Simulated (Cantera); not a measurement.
A Cantera script and what it prints.

```python
import numpy as np
import cantera as ct

gas_names = [...]  # 93 gases of nasa_gas.yaml made of C, H, N, Ti
cond_names = """
    C(gr) C6H6(L) C7H8(L) C8H18(L),n-octa Ti(a) Ti(b) Ti(L) TiC(s) TiC(L) TiN(s) TiN(L)
""".split()


# ... load() reads the species with a 1 bar reference pressure and builds the phases ...
atoms = {
    'TiN': {'Ti': 1, 'N': 1},
    'C': {'C': 1},
    'H2': {'H': 2},
}
top_T = {'C(gr)': 4500}  # K; cautious upper limits of use, not melting points


# ... equilibrate(T, P, feed) seeds the gas with the atoms and calls Mixture.equilibrate('TP', solver="vcs", rtol=1e-11, max_steps=5000) ...
results = []
feed = {'TiN': 1, 'C': 0.0094, 'H2': 1.3}  # mol
T = 2448  # K
P = 39000  # Pa
mix = equilibrate(T, P, feed)
results.append((T, P, feed, dict(zip(mix.species_names, mix.species_moles))))
print(gas.report(threshold=0.001))
for i in range(1, mix.n_phases):
    print(f"{mix.phase(i).name:16s} {mix.phase_moles(i):12.5e} mol")
```

Output:

```
       temperature   2448 K
          pressure   39000 Pa
           density   0.0040322 kg/m^3
  mean mol. weight   2.1044 kg/kmol
   phase of matter   gas

                          1 kg             1 kmol
                     ---------------   ---------------
          enthalpy        3.5608e+07        7.4933e+07  J
   internal energy        2.5936e+07         5.458e+07  J
           entropy             96864        2.0384e+05  J/K
    Gibbs function       -2.0152e+08       -4.2407e+08  J
 heat capacity c_p             16692             35126  J/K
 heat capacity c_v             12741             26812  J/K

                      mass frac. Y      mole frac. X     chem. pot. / RT
                     ---------------   ---------------   ---------------
                 H          0.014995          0.031305           -10.561
                H2           0.92393           0.96444           -21.121
                N2          0.050046         0.0037595           -34.166
     [  +90 minor]          0.011028        0.00049415

C(gr)             0.00000e+00 mol
Ti(L)             0.00000e+00 mol
TiC(s)            9.37234e-03 mol
TiN(s)            9.90000e-01 mol
```

Cantera equilibrium calculation (NASA polynomials, part measured and part estimated; ideal gas, pure solids and liquids). Mutual solubility and eutectic melting of coexisting phases are not modelled. TiN, TiC: taken at fixed stoichiometry. Condensed phases not in the tables: solid solutions among these carbides, nitrides and lower oxides.
